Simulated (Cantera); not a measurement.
# Stirred combustor or abatement burner

A perfectly stirred reactor is fed with C2H4 : O2 : N2 = 1 : 2.5 : 9.4 (molar parts), equivalence ratio 1.2, at 101000 Pa; it is adiabatic with a 350 K inlet, and is followed from long to short residence time, starting on the burning branch (τ in s: 0.15, 0.064, 0.027, 0.011, 0.0048, 0.002, 0.00085, 0.00036, 0.00015, 6.4e-05, 2.7e-05, 1.1e-05, 4.8e-06).

Computed with Cantera and GRI-Mech 3.0 (53 species, 325 reactions). GRI-Mech 3.0 was tuned for natural gas; its chemistry of ethylene as a main component is partial and can be far from experiment.

```tsv
τ (s)	T (K)	x C2H4	x O2	x CH2	x CO2	x CH4	x C2H6	x H
0.15	2382	6.83e-7	0.00110	1.19e-7	0.0862	1.73e-7	<1e-12	0.00228
0.064	2372	1.44e-6	0.00141	2.44e-7	0.0857	2.84e-7	1.10e-12	0.00265
0.027	2354	2.89e-6	0.00200	4.73e-7	0.0847	4.06e-7	2.69e-12	0.00330
0.011	2325	5.76e-6	0.00302	8.79e-7	0.0830	5.34e-7	6.62e-12	0.00439
0.0048	2285	1.07e-5	0.00439	1.48e-6	0.0808	6.89e-7	1.53e-11	0.00589
0.0020	2232	2.09e-5	0.00626	2.53e-6	0.0780	9.89e-7	3.90e-11	0.00806
0.00085	2173	4.18e-5	0.00839	4.32e-6	0.0750	1.64e-6	1.10e-10	0.0106
0.00036	2112	8.93e-5	0.0109	7.78e-6	0.0716	3.26e-6	3.71e-10	0.0131
0.00015	2048	0.000212	0.0143	1.53e-5	0.0668	7.89e-6	1.69e-9	0.0149
6.4e-5	1970	0.000578	0.0208	3.26e-5	0.0579	2.44e-5	1.27e-8	0.0146
2.7e-5	350	0.0775	0.194	<1e-12	<1e-12	<1e-12	<1e-12	<1e-12
1.1e-5	350	0.0775	0.194	<1e-12	<1e-12	<1e-12	<1e-12	<1e-12
4.8e-6	350	0.0775	0.194	<1e-12	<1e-12	<1e-12	<1e-12	<1e-12
```
x: mole fraction; the columns are a selection and need not sum to one.
